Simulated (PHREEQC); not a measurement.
A solution holds 0.023 mol NaHS and 5e-05 mol NaAsO2 per kg of water, at 20 °C. Closed to the air; pH follows from the charge balance.

The numbers come from PHREEQC with the ion-association model, wateq4f.dat.

The pH is 10.04 and the ionic strength is 0.0231 mol/kgw. The total alkalinity is 23.1 meq/kg.

```tsv
species	molality	activity	log γ
Na+	0.0231	0.0200	-0.062
HS-	0.0228	0.0197	-0.065
OH-	8.61e-5	7.40e-5	-0.065
AsS(OH)(HS)-	5.00e-5	4.34e-5	-0.062
S-2	3.22e-5	1.83e-5	-0.246
H2S	1.83e-5	1.84e-5	0.002
H2AsO3-	8.29e-9	7.17e-9	-0.063
H3AsO3	1.12e-9	1.12e-9	0.002
```

This is a speciation only: nothing precipitates in the calculation. The polysulfide entries of wateq4f.dat were taken out for this run.
